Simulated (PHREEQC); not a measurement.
PHREEQC input (ion-association model, wateq4f.dat):

```
SOLUTION 1
  temp 20
  units mol/kgw
  pH 7 charge
  S(6) 0.0194
  K 0.034
  Zn 0.0024
END
```

Output (species under 1e-10 mol/kgw left out):

```
Initial solution 1.

-----------------------------Solution composition------------------------------

	Elements           Molality       Moles

	K                 3.400e-02   3.400e-02
	S(6)              1.940e-02   1.940e-02
	Zn                2.400e-03   2.400e-03

----------------------------Description of solution----------------------------

                                       pH  =   6.267      Charge balance
                                       pe  =   4.000
                        Activity of water  =   0.999
                 Ionic strength (mol/kgw)  =   5.290e-02
                       Mass of water (kg)  =   1.000e+00
                 Total alkalinity (eq/kg)  =   2.138e-17
                       Temperature (°C)  =  20.00
                  Electrical balance (eq)  =   4.641e-14
 Percent error, 100*(Cat-|An|)/(Cat+|An|)  =   0.00
                               Iterations  =   5
                                  Total H  = 1.110124e+02
                                  Total O  = 5.558382e+01

----------------------------Distribution of species----------------------------

                                               Log       Log       Log    mole V
   Species          Molality    Activity  Molality  Activity     Gamma  cm³/mol

   H+              6.340e-07   5.405e-07    -6.198    -6.267    -0.069      0.00
   OH-             1.551e-08   1.255e-08    -7.809    -7.901    -0.092     (0)
   H2O             5.551e+01   9.991e-01     1.744    -0.000     0.000     18.05
K             3.400e-02
   K+              3.245e-02   2.630e-02    -1.489    -1.580    -0.091     (0)
   KSO4-           1.548e-03   1.280e-03    -2.810    -2.893    -0.083     (0)
S(6)          1.940e-02
   SO4-2           1.656e-02   7.567e-03    -1.781    -2.121    -0.340     (0)
   KSO4-           1.548e-03   1.280e-03    -2.810    -2.893    -0.083     (0)
   ZnSO4           1.006e-03   1.018e-03    -2.997    -2.992     0.005     (0)
   Zn(SO4)2-2      1.445e-04   6.513e-05    -3.840    -4.186    -0.346     (0)
   HSO4-           4.364e-07   3.573e-07    -6.360    -6.447    -0.087     (0)
Zn            2.400e-03
   Zn+2            1.248e-03   5.970e-04    -2.904    -3.224    -0.320     (0)
   ZnSO4           1.006e-03   1.018e-03    -2.997    -2.992     0.005     (0)
   Zn(SO4)2-2      1.445e-04   6.513e-05    -3.840    -4.186    -0.346     (0)
   ZnOH+           1.004e-06   8.228e-07    -5.998    -6.085    -0.087     (0)
   Zn(OH)2         2.537e-08   2.568e-08    -7.596    -7.590     0.005     (0)

------------------------------Saturation indices-------------------------------

  Phase               SI** log IAP   log K(293 K,   1 atm)

  Bianchite        -3.58     -5.35   -1.76  ZnSO4:6H2O
  Goslarite        -3.35     -5.35   -2.00  ZnSO4:7H2O
  H2(g)           -20.53    -23.66   -3.13  H2
  H2O(g)           -1.64     -0.00    1.64  H2O
  O2(g)           -43.84    -46.70   -2.85  O2
  Zincite(c)       -2.10      9.31   11.41  ZnO
  Zincosite        -8.60     -5.35    3.25  ZnSO4
  Zn(OH)2-a        -3.14      9.31   12.45  Zn(OH)2
  Zn(OH)2-b        -2.44      9.31   11.75  Zn(OH)2
  Zn(OH)2-c        -2.89      9.31   12.20  Zn(OH)2
  Zn(OH)2-e        -2.19      9.31   11.50  Zn(OH)2
  Zn(OH)2-g        -2.40      9.31   11.71  Zn(OH)2
  Zn2(OH)2SO4      -3.54      3.96    7.50  Zn2(OH)2SO4
  Zn3O(SO4)2      -21.18     -1.38   19.80  ZnO:2ZnSO4
  Zn4(OH)6SO4      -5.82     22.58   28.40  Zn4(OH)6SO4
  ZnMetal         -37.44    -11.22   26.22  Zn
  ZnO(a)           -2.00      9.31   11.31  ZnO
  ZnSO4:H2O        -4.91     -5.35   -0.44  ZnSO4:H2O

**For a gas, SI = log10(fugacity). Fugacity = pressure * phi / 1 atm.
  For ideal gases, phi = 1.
```

Precipitation was switched off in this run. Rows of some solids may be left out of the saturation table. The pe isn't typed and stays at its default of 4, so the indices of metals, sulfur and redox gases mean little.
